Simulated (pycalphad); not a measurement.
All values are pycalphad results on the COST 507 light-alloy database (1999) (1 atm), not direct measurements. The data set is of 1999 and partly superseded. Amounts are mole fractions of atoms.

Problem. Give the equilibrium state of Mg-6.72Cu-2.59Si (at.%) at 850 K.

Solution. LIQUID, fraction 0.893, with 7.5 Cu, 1.7 Si at.%; HCP_A3, fraction 0.075, with 0.03 Cu, <0.01 Si at.%; MG2SI, fraction 0.032, with no Cu, 33.3 Si at.%.

Problem. Give the equilibrium state of Mg-6.72Cu-2.59Si (at.%) at 570 K.

Solution. HCP_A3, fraction 0.721, with <0.01 Cu, <0.01 Si at.%; CUMG2, fraction 0.202, with 33.3 Cu, no Si at.%; MG2SI, fraction 0.078, with no Cu, 33.3 Si at.%.

Database names, with the compositions (at.%) that they take in these runs: MG2SI: Mg 67 Si 33; CUMG2: Mg 67 Cu 33. HCP_A3 is hcp. An entry "none" or "no" means that the model of the phase leaves that element out.
